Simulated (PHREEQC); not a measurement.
A solution holds 0.024 mol NH4HS, 0.00018 mol NaOH and 0.0014 mol FeCl2 per kg of water, at 25 °C. It is in equilibrium with CO2 at log p = -1 (atm). Otherwise closed; pH follows from the charge balance.

The numbers come from PHREEQC with the ion-association model, wateq4f.dat.

Problem. Give the saturation index SI = log(IAP/K) of Nahcolite (NaHCO3), Mackinawite (FeS), Siderite (FeCO3), before anything precipitates. Which could form?

Solution. Nahcolite -5.28; Mackinawite +1.44; Siderite -2.58. Supersaturated: Mackinawite. (pH 6.80.)

Carbamate, which ammonia and carbonate form, is missing from the database.
